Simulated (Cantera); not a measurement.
Silicon carbide growth: SiF4 + C3H8 + H2

Feed: 1 mol SiF4, 0.093 mol C3H8, a varied amount of H2, at 10.0 mbar.

Cantera equilibrium calculation (NASA polynomials, part measured and part estimated; ideal gas, pure solids and liquids). Candidate condensed phases: C, C6H6, C7H8, C8H18, Si, SiC; 113 gas species. The tables' values for SiF2, SiF3 are old estimates. Kinetics and transport are ignored.

Stable condensed phases:

```
T in K \ n(H2) in mol
         8.5  12  18  27  40  58  85 130 180 270
   1823    A   A   B   B   B   C   C   C   C   C
   1773    A   B   B   B   B   C   C   C   C   C
   1723    A   B   B   B   B   C   C   C   C   C
   1673    A   B   B   B   B   B   C   C   C   C
   1623    B   B   B   B   B   B   C   C   C   C
   1573    B   B   B   B   B   B   B   C   C   C
   1523    B   B   B   B   B   B   B   C   C   C
   1473    B   B   B   B   B   B   B   B   C   C
   1423    B   B   B   B   B   B   B   B   B   C
   1373    B   B   B   B   B   B   B   B   B   B
   1323    B   B   B   B   B   B   B   B   B   B
   1273    B   B   B   B   B   B   B   B   B   B
   1223    B   B   B   B   B   B   B   B   B   B
```

A: C; B: C + SiC; C: SiC.
